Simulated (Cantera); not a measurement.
What does this Cantera script print?

```python
import numpy as np
import cantera as ct

gas_names = [...]  # 139 gases of nasa_gas.yaml made of C, H, N, O, Ti
cond_names = """
    C(gr) C6H6(L) C7H8(L) C8H18(L),n-octa H2O(s) H2O(L) Ti(a) Ti(b) Ti(L) TiC(s) TiC(L) TiN(s) TiN(L)
    TiO(a) TiO(b) TiO(L) TiO2(ru) TiO2(L) Ti2O3(a) Ti2O3(b) Ti2O3(L) Ti3O5(a) Ti3O5(b) Ti3O5(L) Ti4O7(s)
    Ti4O7(L)
""".split()


# ... load() reads the species with a 1 bar reference pressure and builds the phases ...
atoms = {
    'Ti(OiPr)4': {'Ti': 1, 'C': 12, 'H': 28, 'O': 4},
    'N2': {'N': 2},
    'H2': {'H': 2},
    'CH4': {'C': 1, 'H': 4},
}
top_T = {'C(gr)': 4500}  # K; cautious upper limits of use, not melting points


# ... equilibrate(T, P, feed) seeds the gas with the atoms and calls Mixture.equilibrate('TP', solver="vcs", rtol=1e-11, max_steps=5000) ...
results = []
feed = {'Ti(OiPr)4': 1, 'N2': 66, 'H2': 150, 'CH4': 6.3}  # mol
P = 72  # Pa
for T in [1025, 1125, 1225, 1325, 1425, 1525, 1625, 1725]:
    mix = equilibrate(T, P, feed)
    results.append((T, P, feed, dict(zip(mix.species_names, mix.species_moles))))
    x = sorted(zip(gas.X, gas.species_names), reverse=True)
    print(f"T = {T:g} K  P = {P:g} Pa  gas = {mix.phase_moles(0):.4g} mol")
    print("   x: " + "  ".join(f"{s} {v:.3e}" for v, s in x if v > 0.001))
    print("   condensed (mol): " + ("  ".join(f"{mix.phase(i).name} {mix.phase_moles(i):.4g}"
          for i in range(1, mix.n_phases) if mix.phase_moles(i) > 1e-12) or "none"))
```

It prints:

```
T = 1025 K  P = 72 Pa  gas = 246.1 mol
   x: H2 7.176e-01  N2 2.662e-01  CO 1.625e-02
   condensed (mol): C(gr) 14.29  TiN(s) 1
T = 1125 K  P = 72 Pa  gas = 246.1 mol
   x: H2 7.176e-01  N2 2.661e-01  CO 1.625e-02
   condensed (mol): C(gr) 14.29  TiN(s) 1
T = 1225 K  P = 72 Pa  gas = 246.1 mol
   x: H2 7.176e-01  N2 2.661e-01  CO 1.625e-02
   condensed (mol): C(gr) 14.29  TiN(s) 1
T = 1325 K  P = 72 Pa  gas = 246.6 mol
   x: H2 7.160e-01  N2 2.676e-01  CO 1.622e-02
   condensed (mol): C(gr) 13.27  TiC(s) 1
T = 1425 K  P = 72 Pa  gas = 246.6 mol
   x: H2 7.158e-01  N2 2.675e-01  CO 1.622e-02
   condensed (mol): C(gr) 13.23  TiC(s) 1
T = 1525 K  P = 72 Pa  gas = 246.7 mol
   x: H2 7.152e-01  N2 2.673e-01  CO 1.621e-02
   condensed (mol): C(gr) 13.16  TiC(s) 1
T = 1625 K  P = 72 Pa  gas = 246.9 mol
   x: H2 7.137e-01  N2 2.668e-01  CO 1.620e-02  H 2.221e-03  HCN 1.040e-03
   condensed (mol): C(gr) 13.02  TiC(s) 1
T = 1725 K  P = 72 Pa  gas = 247.3 mol
   x: H2 7.101e-01  N2 2.659e-01  CO 1.617e-02  H 5.833e-03  HCN 1.822e-03
   condensed (mol): C(gr) 12.8  TiC(s) 1
```

These are equilibrium values from Cantera (NASA tables, ideal gas, pure condensed phases), not measurements of a reactor. The feed counts by its element totals alone. TiN, TiC: taken at fixed stoichiometry. Condensed phases not in the tables: solid solutions among these carbides, nitrides and lower oxides.
